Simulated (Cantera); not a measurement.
An adiabatic, constant-pressure homogeneous reactor starts with 6.37 % C₂H₄, 19.7 % O₂, 73.9 % N₂, at 1773 K and 10.0 bar.

Detailed kinetics in Cantera: GRI-Mech 3.0 (53 species, 325 reactions). GRI-Mech 3.0 was tuned for natural gas; its chemistry of ethylene as a main component is partial and can be far from experiment. Above 3000 K some thermodynamic fits are extrapolated.

Problem. Predict: time of steepest temperature rise; temperature at 9.00 s; equilibrium temperature; x(O₂) at 9.00 s; x(NO₂) at 9.00 s.

Solution. 
```
Item                                                                 Value
---------------------------------  ---------------------------------------
time of steepest temperature rise                                  1.72 µs
temperature at 9.00 s                                               3089 K
equilibrium temperature                                             3089 K
x(O₂) at 9.00 s                      0.0246 (gas-phase equilibrium 0.0246)
x(NO₂) at 9.00 s                   1.01e-5 (gas-phase equilibrium 1.01e-5)
```
